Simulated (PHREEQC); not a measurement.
A solution holds 0.008 mol/kgw SrCl2, 0.16 mol/kgw Na2SO4 and 0.16 mol/kgw MgSO4, at 25 °C. Closed to the air; pH follows from the charge balance.

The numbers come from PHREEQC with the ion-association model, phreeqc.dat.

Each row changes one thing in this solution. Precipitation was switched off in this run.

```tsv
case	pH	ionic strength (mol/kgw)	SO4-2 (mol/kgw)	MgSO4 (mol/kgw)	Mg+2 (mol/kgw)	SrSO4 (mol/kgw)	SI of Celestite (SrSO4)
as made	6.87	0.620	0.166	0.104	0.0564	0.00454	+2.09
MgSO4 from 0.16 to 0.08 mol/kgw	6.97	0.518	0.143	0.0510	0.0290	0.00449	+2.07
temperature from 25 to 20 °C	6.94	0.636	0.170	0.0999	0.0600	0.00448	+2.08
diluted 10-fold with water	6.95	0.0799	0.0227	0.00758	0.00842	0.000337	+0.90
SrCl2 from 0.008 to 0.012 mol/kgw	6.87	0.626	0.165	0.103	0.0568	0.00677	+2.26
Na2SO4 replaced by MnSO4 at the same molality	6.38	0.573	0.138	0.0984	0.0616	0.00428	+2.06
Na2SO4 replaced by NaHSO4 at the same molality	1.40	0.524	0.103	0.0892	0.0708	0.00383	+2.00
temperature from 25 to 55 °C	6.53	0.551	0.149	0.120	0.0395	0.00481	+2.14
```

Species that the database lacks are ignored. Some of these states are supersaturated (in Celestite, for instance). Constants without temperature data keep their 25 °C values here.
